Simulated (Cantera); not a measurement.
**Premixed flame**

A freely propagating, adiabatic, planar premixed flame of C2H4 : O2 : N2 = 1 : 2 : 7.52 (molar parts), unburnt at 675 K and 5.40 bar; mixture-averaged transport, grid criteria slope 0.08 and curve 0.16, no radiation.

Computed with Cantera and GRI-Mech 3.0 (53 species, 325 reactions). GRI-Mech 3.0 was tuned for natural gas; its chemistry of ethylene as a main component is partial and can be far from experiment. Burning velocities carry a grid error of a few per cent, more on coarse grids.

| z (mm) | T (K) | u (m/s) | x C2H4 | x O2 | x O | x HO2 | x CH2 | x NO2 |
|---|---|---|---|---|---|---|---|---|
| -0.147 | 675 | 2.28 | 0.0950 | 0.190 | <1e-8 | 2.22e-7 | <1e-8 | <1e-8 |
| -0.0982 | 676 | 2.28 | 0.0948 | 0.190 | <1e-8 | 2.97e-6 | <1e-8 | <1e-8 |
| -0.0737 | 677 | 2.29 | 0.0945 | 0.189 | <1e-8 | 1.41e-5 | <1e-8 | <1e-8 |
| -0.0491 | 694 | 2.36 | 0.0935 | 0.186 | 2.33e-8 | 0.000105 | <1e-8 | 2.64e-8 |
| -0.0246 | 897 | 3.12 | 0.0833 | 0.166 | 3.95e-6 | 0.000951 | 1.72e-7 | 2.51e-7 |
| -0.0123 | 1266 | 4.50 | 0.0598 | 0.128 | 7.11e-5 | 0.00128 | 8.38e-6 | 2.02e-7 |
| 0 | 1688 | 6.16 | 0.0272 | 0.0809 | 0.000320 | 0.000668 | 6.50e-5 | 6.77e-8 |
| 0.0123 | 1992 | 7.40 | 0.00693 | 0.0449 | 0.000483 | 0.000150 | 0.000172 | 1.82e-8 |
| 0.0246 | 2178 | 8.15 | 0.00102 | 0.0232 | 0.000584 | 3.68e-5 | 0.000182 | <1e-8 |
| 0.0491 | 2323 | 8.70 | 1.25e-5 | 0.00598 | 0.000628 | 5.51e-6 | 5.56e-5 | <1e-8 |
| 0.0982 | 2375 | 8.86 | 2.15e-8 | 0.000843 | 0.000485 | 9.70e-7 | 2.28e-6 | <1e-8 |
| 0.196 | 2401 | 8.93 | <1e-8 | 0.000321 | 0.000306 | 4.55e-7 | 1.95e-8 | <1e-8 |
| 0.393 | 2425 | 9.01 | <1e-8 | 0.000169 | 0.000164 | 2.28e-7 | <1e-8 | <1e-8 |
x: mole fraction of selected species; z is measured from the peak of heat release.

```json
{
  "laminar_burning_velocity": "227 cm/s",
  "thermal_thickness": "0.0491 mm",
  "peak x(O)": "0.000636",
  "peak x(HO2)": "0.00129",
  "peak x(CH2)": "0.000194",
  "grid_points": "143"
}
```
